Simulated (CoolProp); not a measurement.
The fluid at 293.15 K and 0.273 MPa is compressed adiabatically to 2.1 MPa with isentropic efficiency 0.7. The same conditions are run with several fluids, on thermodynamics alone (safety and materials aside).

Values from CoolProp's reference Helmholtz-energy equation of state of each fluid (sulfur dioxide: Gao 2016; R1234yf: Lemmon 2022; sulfur hexafluoride: Guder 2009; methane: Setzmann 1991; chloromethane (R40): Thol 2014).

Problem. Rank sulfur dioxide, R1234yf, sulfur hexafluoride, methane, chloromethane (R40) by work (kJ/kg), highest first.

Solution. methane (557), chloromethane (R40) (161), sulfur dioxide (129), R1234yf (58.2), sulfur hexafluoride (49.4)

```csv
fluid,final temperature (K),final density (kg/m³)
sulfur dioxide,493.8,34.8
R1234yf,374.4,102
sulfur hexafluoride,372.3,112
methane,513.0,7.89
chloromethane (R40),477.3,28.9
```
